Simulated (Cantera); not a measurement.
# Reactions in the system H-Hg-N-O

Cantera with NASA thermochemical tables; ideal gases at 1 bar, condensed phases pure. Values are per mole of reaction as written; species without (g) are pure solids or liquids, kept so even where they would boil at 1 bar.

2 HgO + NH₃(g) ⇌ NO₂(g) + 3 H(g) + 2 Hg

| T (K) | ΔH° (kJ) | ΔS° (J/K) | ΔG° (kJ) | log10 K |
|---|---|---|---|---|
| 300 | 915.8 | 403.2 | 794.8 | -138.38 |
| 573 | 921.3 | 417.0 | 682.3 | -62.20 |
| 598 | 921.5 | 417.4 | 671.9 | -58.69 |
| 623 | 921.7 | 417.8 | 661.4 | -55.46 |
| 648 | 921.9 | 418.1 | 651.0 | -52.47 |
| 673 | 922.1 | 418.4 | 640.5 | -49.71 |
| 698 | 922.2 | 418.6 | 630.1 | -47.15 |
| 723 | 922.3 | 418.7 | 619.6 | -44.76 |
| 748 | 922.4 | 418.9 | 609.1 | -42.54 |
| 773 | 922.5 | 419.0 | 598.7 | -40.45 |
| 798 | 922.6 | 419.0 | 588.2 | -38.50 |
